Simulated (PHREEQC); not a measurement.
Part of a PHREEQC output (ion-association model, wateq4f.dat) (species under 1e-09 mol/kgw left out):

```
Initial solution 1.

-----------------------------Solution composition------------------------------

	Elements           Molality       Moles

	Cl                3.300e-02   3.300e-02
	Fe(3)             3.000e-03   3.000e-03
	Na                1.420e-03   1.420e-03
	Ni                1.200e-02   1.200e-02
	S(6)              7.420e-04   7.420e-04

----------------------------Description of solution----------------------------

                                       pH  =   2.764      Charge balance
                                       pe  =   4.000
                        Activity of water  =   0.999
                 Ionic strength (mol/kgw)  =   4.936e-02
                       Mass of water (kg)  =   1.000e+00
                 Total alkalinity (eq/kg)  =  -6.064e-03
                       Temperature (°C)  =  25.00
                  Electrical balance (eq)  =   5.433e-15
 Percent error, 100*(Cat-|An|)/(Cat+|An|)  =   0.00
                               Iterations  =  10
                                  Total H  = 1.110165e+02
                                  Total O  = 5.551117e+01

----------------------------Distribution of species----------------------------

                                               Log       Log       Log    mole V
   Species          Molality    Activity  Molality  Activity     Gamma  cm³/mol

   H+              2.015e-03   1.722e-03    -2.696    -2.764    -0.068      0.00
   H2O             5.551e+01   9.991e-01     1.744    -0.000     0.000     18.07
Cl            3.300e-02
   Cl-             3.223e-02   2.622e-02    -1.492    -1.581    -0.090     (0)
   NiCl+           4.174e-04   3.431e-04    -3.379    -3.465    -0.085     (0)
   FeCl+2          2.571e-04   1.197e-04    -3.590    -3.922    -0.332     (0)
   NiCl2           3.230e-05   3.267e-05    -4.491    -4.486     0.005     (0)
   FeCl2+          1.705e-05   1.402e-05    -4.768    -4.853    -0.085     (0)
   FeCl3           3.634e-08   3.676e-08    -7.440    -7.435     0.005     (0)
Fe(3)         3.000e-03
   FeOH+2          1.216e-03   5.661e-04    -2.915    -3.247    -0.332     (0)
   Fe+3            6.234e-04   1.511e-04    -3.205    -3.821    -0.616     (0)
   FeSO4+          2.752e-04   2.273e-04    -3.560    -3.643    -0.083     (0)
   FeCl+2          2.571e-04   1.197e-04    -3.590    -3.922    -0.332     (0)
   Fe2(OH)2+4      1.988e-04   8.626e-06    -3.702    -5.064    -1.363     (0)
   Fe(OH)2+        1.312e-04   1.088e-04    -3.882    -3.963    -0.081     (0)
   Fe3(OH)4+5      2.639e-05   1.961e-07    -4.579    -6.708    -2.129     (0)
   FeCl2+          1.705e-05   1.402e-05    -4.768    -4.853    -0.085     (0)
   FeHSO4+2        2.296e-06   1.048e-06    -5.639    -5.980    -0.341     (0)
   Fe(SO4)2-       8.303e-07   6.824e-07    -6.081    -6.166    -0.085     (0)
   FeCl3           3.634e-08   3.676e-08    -7.440    -7.435     0.005     (0)
   Fe(OH)3         8.040e-09   8.132e-09    -8.095    -8.090     0.005     (0)
Na            1.420e-03
   Na+             1.419e-03   1.169e-03    -2.848    -2.932    -0.084     (0)
   NaSO4-          9.698e-07   8.042e-07    -6.013    -6.095    -0.081     (0)
Ni            1.200e-02
   Ni+2            1.141e-02   5.209e-03    -1.943    -2.283    -0.341     (0)
   NiCl+           4.174e-04   3.431e-04    -3.379    -3.465    -0.085     (0)
   NiSO4           1.378e-04   1.394e-04    -3.861    -3.856     0.005     (0)
   NiCl2           3.230e-05   3.267e-05    -4.491    -4.486     0.005     (0)
   Ni(SO4)2-2      2.250e-09   1.027e-09    -8.648    -8.988    -0.341     (0)
S(6)          7.420e-04
   SO4-2           2.961e-04   1.372e-04    -3.529    -3.863    -0.334     (0)
   FeSO4+          2.752e-04   2.273e-04    -3.560    -3.643    -0.083     (0)
   NiSO4           1.378e-04   1.394e-04    -3.861    -3.856     0.005     (0)
   HSO4-           2.795e-05   2.297e-05    -4.554    -4.639    -0.085     (0)
   FeHSO4+2        2.296e-06   1.048e-06    -5.639    -5.980    -0.341     (0)
   NaSO4-          9.698e-07   8.042e-07    -6.013    -6.095    -0.081     (0)
   Fe(SO4)2-       8.303e-07   6.824e-07    -6.081    -6.166    -0.085     (0)
   Ni(SO4)2-2      2.250e-09   1.027e-09    -8.648    -8.988    -0.341     (0)

------------------------------Saturation indices-------------------------------

  Phase               SI** log IAP   log K(298 K,   1 atm)

  Bunsenite        -9.21      3.24   12.45  NiO
  Fe(OH)2.7Cl.3     6.21      3.17   -3.04  Fe(OH)2.7Cl0.3
  Fe(OH)3(a)       -0.42      4.47    4.89  Fe(OH)3
  Goethite          5.47      4.47   -1.00  FeOOH
  H2(g)           -13.53    -16.68   -3.15  H2
  H2O(g)           -1.51     -0.00    1.51  H2O
  Halite           -6.10     -4.51    1.58  NaCl
  Hematite         12.95      8.94   -4.01  Fe2O3
  Jarosite-Na      -0.26     -5.54   -5.28  NaFe3(SO4)2(OH)6
  JarositeH         0.02     -5.37   -5.39  (H3O)Fe3(SO4)2(OH)6
  Maghemite         2.56      8.94    6.39  Fe2O3
  Mirabilite       -8.62     -9.73   -1.11  Na2SO4:10H2O
  Morenosite       -3.79     -6.15   -2.36  NiSO4:7H2O
  Ni(OH)2          -7.56      3.24   10.80  Ni(OH)2
  Ni4(OH)6SO4     -28.41      3.59   32.00  Ni4(OH)6SO4
  O2(g)           -56.13    -59.02   -2.89  O2
  Retgersite       -4.11     -6.15   -2.04  NiSO4:6H2O
  Thenardite       -9.55     -9.73   -0.18  Na2SO4

**For a gas, SI = log10(fugacity). Fugacity = pressure * phi / 1 atm.
  For ideal gases, phi = 1.
```

What share of the Ni does its main species hold, and what mean charge does dissolved Ni carry?

Ni+2 holds 95 % of the Ni; over all its species the charge per Ni is 1.94.

Precipitation was switched off in this run. The solution is supersaturated, for example in Hematite (slow to form), Goethite (slow to form), so a real one may precipitate; this is no full list. Rows of some solids may be left out of the saturation table. The pe isn't typed and stays at its default of 4, so the indices of metals, sulfur and redox gases mean little.
